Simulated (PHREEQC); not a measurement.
Part of a PHREEQC output (ion-association model, phreeqc.dat) (species under 1e-09 mol/kgw left out):

```
Initial solution 1.

-----------------------------Solution composition------------------------------

	Elements           Molality       Moles

	Cl                6.400e-04   6.400e-04
	Mg                3.200e-04   3.200e-04
	S(6)              3.900e-02   3.900e-02
	Zn                1.600e-02   1.600e-02

----------------------------Description of solution----------------------------

                                       pH  =   1.730      Charge balance
                                       pe  =   4.000
    Specific Conductance (µS/cm,  65°C)  = 19741
                        Density (g/cm³)  =   0.98439
                               Volume (L)  =   1.02080
                        Activity of water  =   0.999
                 Ionic strength (mol/kgw)  =   6.470e-02
                       Mass of water (kg)  =   1.000e+00
                 Total alkalinity (eq/kg)  =  -4.600e-02
                       Temperature (°C)  =  65.00
                  Electrical balance (eq)  =  -8.808e-17
 Percent error, 100*(Cat-|An|)/(Cat+|An|)  =  -0.00
                               Iterations  =   9
                                  Total H  = 1.110584e+02
                                  Total O  = 5.566222e+01

----------------------------Distribution of species----------------------------

                                               Log       Log       Log    mole V
   Species          Molality    Activity  Molality  Activity     Gamma  cm³/mol

   H+              2.235e-02   1.861e-02    -1.651    -1.730    -0.079      0.00
   H2O             5.551e+01   9.988e-01     1.744    -0.001     0.000     18.37
Cl            6.400e-04
   Cl-             6.068e-04   4.753e-04    -3.217    -3.323    -0.106     18.22
   ZnCl+           3.317e-05   2.607e-05    -4.479    -4.584    -0.105     10.86
   ZnCl2           1.473e-08   1.495e-08    -7.832    -7.825     0.006     52.30
Mg            3.200e-04
   Mg+2            1.649e-04   7.046e-05    -3.783    -4.152    -0.369    -22.60
   MgSO4           1.551e-04   1.574e-04    -3.809    -3.803     0.006      6.80
S(6)          3.900e-02
   HSO4-           2.365e-02   1.874e-02    -1.626    -1.727    -0.101     41.69
   SO4-2           9.568e-03   3.842e-03    -2.019    -2.415    -0.396     17.07
   ZnSO4           5.009e-03   5.084e-03    -2.300    -2.294     0.006     17.64
   Zn(SO4)2-2      3.074e-04   1.210e-04    -3.512    -3.917    -0.405      9.39
   MgSO4           1.551e-04   1.574e-04    -3.809    -3.803     0.006      6.80
Zn            1.600e-02
   Zn+2            1.065e-02   4.303e-03    -1.973    -2.366    -0.394    -26.93
   ZnSO4           5.009e-03   5.084e-03    -2.300    -2.294     0.006     17.64
   Zn(SO4)2-2      3.074e-04   1.210e-04    -3.512    -3.917    -0.405      9.39
   ZnCl+           3.317e-05   2.607e-05    -4.479    -4.584    -0.105     10.86
   ZnCl2           1.473e-08   1.495e-08    -7.832    -7.825     0.006     52.30
   ZnOH+           4.639e-09   3.675e-09    -8.334    -8.435    -0.101     (0)

------------------------------Saturation indices-------------------------------

  Phase               SI** log IAP   log K(338 K,   1 atm)

  H2(g)           -11.62    -14.76   -3.14  H2
  H2O(g)           -0.61     -0.00    0.61  H2O
  O2(g)           -48.40    -51.47   -3.08  O2
  Zn(OH)2(e)      -10.41      1.09   11.50  Zn(OH)2

**For a gas, SI = log10(fugacity). Fugacity = pressure * phi / 1 atm.
  For ideal gases, phi = 1.
```

What share of the Mg does its main species hold, and what mean charge does dissolved Mg carry?

Mg+2 holds 52 % of the Mg; over all its species the charge per Mg is 1.03.

Precipitation was switched off in this run. Away from 25 °C the constants follow the database's enthalpies or fits; those with neither stay at their 25 °C values. Rows of some solids may be left out of the saturation table. The pe isn't typed and stays at its default of 4, so the indices of metals, sulfur and redox gases mean little. Solids whose constants lack an enthalpy keep their 25 °C log K in the table.
